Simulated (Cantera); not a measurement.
Mixture: C2H4 : O2 : N2 = 1 : 5.77 : 25.4 (molar parts), equivalence ratio 0.52, at 2400 Torr, adiabatic and at constant volume. Ignition delay is the time to a rise of 400 K.

Detailed kinetics in Cantera: GRI-Mech 3.0 (53 species, 325 reactions). GRI-Mech 3.0 was tuned for natural gas; its chemistry of ethylene as a main component is partial and can be far from experiment.

Question: What does this change do: pressure from 2400 Torr to 225 Torr?

Answer: 
```
quantity                                               before      after
--------------------------------------------------  ---------  ---------
delay at 1200 K                                      0.570 ms   0.685 ms
delay at 1400 K                                       27.6 µs   0.204 ms
delay at 1600 K                                       10.1 µs    94.6 µs
delay at 1800 K                                       5.31 µs    52.6 µs
delay at 2000 K                                       3.20 µs    32.1 µs
apparent activation energy between 1800 and 2000 K  76 kJ/mol  74 kJ/mol
```
